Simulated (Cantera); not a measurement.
## Reactions in the system Hg-N-O

Cantera with NASA thermochemical tables; ideal gases at 1 bar, condensed phases pure. Values are per mole of reaction as written; species without (g) are pure solids or liquids, kept so even where they would boil at 1 bar.

2 N(g) + HgO → Hg + N2O(g)

| T (K) | ΔH° (kJ) | ΔS° (J/K) | ΔG° (kJ) | log10 K |
|---|---|---|---|---|
| 550 | -777.9 | -92.9 | -726.8 | 69.03 |
| 575 | -778.5 | -93.8 | -724.5 | 65.82 |
| 600 | -779.0 | -94.7 | -722.2 | 62.87 |
| 625 | -779.5 | -95.5 | -719.8 | 60.15 |
| 650 | -780.0 | -96.3 | -717.4 | 57.65 |
| 675 | -780.5 | -97.0 | -715.0 | 55.33 |
| 700 | -781.0 | -97.7 | -712.5 | 53.17 |
| 725 | -781.4 | -98.4 | -710.1 | 51.16 |
| 750 | -781.9 | -99.1 | -707.6 | 49.28 |
| 775 | -782.4 | -99.7 | -705.1 | 47.52 |
| 800 | -782.9 | -100.3 | -702.6 | 45.88 |
